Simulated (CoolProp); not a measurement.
R1234ze(E) at 298.15 K and 0.925 MPa is throttled through a valve to 0.287 MPa with no heat exchange. Each further row changes one setting.

Model: reference Helmholtz-energy equation of state, Thol 2016, in CoolProp.

| case | temperature change (K) | final phase | final density (kg/m³) |
|---|---|---|---|
| as stated | -17.1 | two-phase, vapour fraction 0.130 | 109 |
| outlet pressure 0.0861 MPa | -47.6 | two-phase, vapour fraction 0.320 | 15.2 |
| outlet pressure 0.373 MPa | -9.3 | two-phase, vapour fraction 0.074 | 223 |
